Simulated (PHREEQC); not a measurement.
PHREEQC input (ion-association model, wateq4f.dat):

```
SOLUTION 1
  temp 25
  units mol/kgw
  pH 7 charge
  C(4) 0.2224
  Na 0.4424
  Cl 0.0089
  K 0.0089
END
```

Output (species under 1e-12 mol/kgw left out):

```
Initial solution 1.

-----------------------------Solution composition------------------------------

	Elements           Molality       Moles

	C(4)              2.224e-01   2.224e-01
	Cl                8.900e-03   8.900e-03
	K                 8.900e-03   8.900e-03
	Na                4.424e-01   4.424e-01

----------------------------Description of solution----------------------------

                                       pH  =  11.179      Charge balance
                                       pe  =   4.000
                        Activity of water  =   0.991
                 Ionic strength (mol/kgw)  =   4.112e-01
                       Mass of water (kg)  =   1.000e+00
                 Total alkalinity (eq/kg)  =   4.424e-01
                       Total CO2 (mol/kg)  =   2.224e-01
                       Temperature (°C)  =  25.00
                  Electrical balance (eq)  =  -3.524e-10
 Percent error, 100*(Cat-|An|)/(Cat+|An|)  =  -0.00
                               Iterations  =   9
                                  Total H  = 1.110195e+02
                                  Total O  = 5.617573e+01

----------------------------Distribution of species----------------------------

                                               Log       Log       Log    mole V
   Species          Molality    Activity  Molality  Activity     Gamma  cm³/mol

   OH-             2.312e-03   1.499e-03    -2.636    -2.824    -0.188     (0)
   H+              8.580e-12   6.615e-12   -11.067   -11.179    -0.113      0.00
   H2O             5.551e+01   9.906e-01     1.744    -0.004     0.000     18.07
C(4)          2.224e-01
   NaCO3-          1.287e-01   9.049e-02    -0.890    -1.043    -0.153     (0)
   CO3-2           8.898e-02   2.174e-02    -1.051    -1.663    -0.612     (0)
   HCO3-           4.362e-03   3.066e-03    -2.360    -2.513    -0.153     (0)
   NaHCO3          3.507e-04   3.855e-04    -3.455    -3.414     0.041     (0)
   CO2             4.188e-08   4.604e-08    -7.378    -7.337     0.041     (0)
Cl            8.900e-03
   Cl-             8.900e-03   5.852e-03    -2.051    -2.233    -0.182     (0)
K             8.900e-03
   K+              8.900e-03   5.852e-03    -2.051    -2.233    -0.182     (0)
Na            4.424e-01
   Na+             3.133e-01   2.235e-01    -0.504    -0.651    -0.147     (0)
   NaCO3-          1.287e-01   9.049e-02    -0.890    -1.043    -0.153     (0)
   NaHCO3          3.507e-04   3.855e-04    -3.455    -3.414     0.041     (0)

------------------------------Saturation indices-------------------------------

  Phase               SI** log IAP   log K(298 K,   1 atm)

  CO2(g)           -5.87     -7.34   -1.47  CO2
  H2(g)           -30.36    -33.51   -3.15  H2
  H2O(g)           -1.51     -0.00    1.51  H2O
  Halite           -4.47     -2.88    1.58  NaCl
  Nahcolite        -2.62     -3.16   -0.55  NaHCO3
  Natron           -1.69     -3.01   -1.31  Na2CO3:10H2O
  O2(g)           -22.48    -25.37   -2.89  O2
  Thermonatrite    -3.09     -2.97    0.12  Na2CO3:H2O
  Trona            -5.34     -6.14   -0.80  NaHCO3:Na2CO3:2H2O

**For a gas, SI = log10(fugacity). Fugacity = pressure * phi / 1 atm.
  For ideal gases, phi = 1.
```

No solid was allowed to form. Rows of some solids may be left out of the saturation table. The pe isn't typed and stays at its default of 4, so the indices of metals, sulfur and redox gases mean little.
